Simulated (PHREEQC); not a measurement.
0.63 mol of Quartz (SiO2) reacts with 1 kg of water at 80 °C by the database's rate law, with 3.7 m² per mol, salt factor 1. Oxygen is held at 0.21 atm. The system is closed to CO2. Nothing may precipitate in this run.

Base run: PHREEQC, ion-association model, phreeqc.dat. Each further column changes one thing. The table gives pH.

```csv
time (s),base,surface area ten times larger,temperature from 80 to 95 °C
500000,6.29,6.27,6.15
1500000,6.28,6.22,6.14
2000000,6.28,6.21,6.13
2500000,6.28,6.20,6.13
3500000,6.27,6.18,6.12
4500000,6.27,6.17,6.11
5000000,6.27,6.16,6.10
5500000,6.26,6.16,6.10
6500000,6.26,6.15,6.09
7500000,6.25,6.14,6.08
8000000,6.25,6.14,6.08
```

At this temperature some constants are extrapolated from 25 °C, and those without enthalpy data are left unchanged.
